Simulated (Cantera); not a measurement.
What does this Cantera script print?

```python
import numpy as np
import cantera as ct

gas_names = """
    O3 B2O2
""".split()
cond_names = """
    B(b) B(L)
""".split()


# ... load() reads the species with a 1 bar reference pressure and builds the phases ...
species = {s.name: s for s in load("nasa_gas.yaml", gas_names) + load("nasa_condensed.yaml", cond_names)}
# Each term lists the table entries of one substance; the one whose range holds T is used.
reactions = {
    '2 O3(g) + 6 B = 3 B2O2(g)':
        [(-2, ['O3']), (-6, ['B(b)', 'B(L)']), (3, ['B2O2'])],
}


def pick(names, T):
    return next(species[n] for n in names if species[n].thermo.min_temp <= T <= species[n].thermo.max_temp)


results = []
for label, terms in reactions.items():
    print(label)
    print("     T/K   dH/kJ  dS/(J/K)   dG/kJ   log10 K")
    for T in [1923, 2023, 2123, 2223, 2323, 2423, 2523]:
        used = [(nu, pick(names, T)) for nu, names in terms]
        dH = sum(nu * s.thermo.h(T) for nu, s in used) / 1e6
        dS = sum(nu * s.thermo.s(T) for nu, s in used) / 1e3
        dG = dH - T * dS / 1e3
        logK = -dG * 1e6 / (ct.gas_constant * T * np.log(10))
        results.append((label, T, dH, dS, dG, logK, [s.name for _, s in used]))
        print(f"{T:8g} {dH:8.1f} {dS:8.1f} {dG:8.1f} {logK:8.2f}")
```

Output:

```
2 O3(g) + 6 B = 3 B2O2(g)
     T/K   dH/kJ  dS/(J/K)   dG/kJ   log10 K
    1923  -1695.2    182.3  -2045.7    55.57
    2023  -1701.1    179.3  -2063.8    53.29
    2123  -1707.6    176.2  -2081.6    51.21
    2223  -1714.7    172.9  -2099.0    49.32
    2323  -1722.4    169.5  -2116.2    47.58
    2423  -2032.4     37.6  -2123.6    45.78
    2523  -2041.7     33.9  -2127.1    44.04
```

Source: NASA polynomial tables (part measured, part estimated), evaluated in Cantera. Condensed species are held in their standard states even where they would react or evaporate.
